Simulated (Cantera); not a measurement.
Cantera with NASA thermochemical tables; ideal gases at 1 bar, condensed phases pure. Values are per mole of reaction as written; species without (g) are pure solids or liquids, kept so even where they would boil at 1 bar. VN, VO: taken at fixed stoichiometry.

Task: Between 950 and 1950 K, where is each reaction favourable under standard conditions?
- 2 H(g) + 4 V + 2 N2O(g) → H2O2(g) + 4 VN
- VO + N2O(g) + 6 H(g) → VO2(g) + 2 NH3(g)

Result: 
- 2 H(g) + 4 V + 2 N2O(g) → H2O2(g) + 4 VN: ΔG° is -1218 kJ at 950 K and -811 kJ at 1950 K; it stays negative (K > 1). ΔH° is -1601 kJ and ΔS° -405 J/K at 1950 K.
- VO + N2O(g) + 6 H(g) → VO2(g) + 2 NH3(g): ΔG° is -961 kJ at 950 K and -537 kJ at 1950 K; it stays negative (K > 1). ΔH° is -1402 kJ and ΔS° -443 J/K at 1950 K.
